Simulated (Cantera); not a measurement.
Predominance diagram of Fe at 1600 K against the partial pressures of O2 and SO2 (log10, bar). Standard-state values (1 bar) from the NASA 1993 polynomials, evaluated with Cantera. Candidates: Fe(γ), FeO(s), FeS(l), Fe2O3(s), Fe3O4(s). Only these pure phases compete in this equilibrium. FeO, FeS: taken at fixed stoichiometry.

```
log p(SO2) \ log p(O2)
        columns: -12, -11.4, -10.8, -10.2, -9.6, -9, -8.4, -7.8, -7.2, -6.6, -6, -5.4, -4.8, -4.2, -3.6, -3, -2.4, -1.8, -1.2, -0.6, 0
      1  A A A A A A A A B C C C C C C C C C D D D
   -0.4  A A A A A A B E E C C C C C C C C C D D D
   -1.8  A A A B B B E E E C C C C C C C C C D D D
   -3.1  A B B B E E E E E C C C C C C C C C D D D
   -4.5  B B B E E E E E E C C C C C C C C C D D D
   -5.9  B F E E E E E E E C C C C C C C C C D D D
   -7.2  F F E E E E E E E C C C C C C C C C D D D
   -8.6  F F E E E E E E E C C C C C C C C C D D D
    -10  F F E E E E E E E C C C C C C C C C D D D
```

A: out of reach (another gas would pass 10 bar, or a non-metal would condense); B: FeS(l); C: Fe3O4(s); D: Fe2O3(s); E: FeO(s); F: Fe(γ).
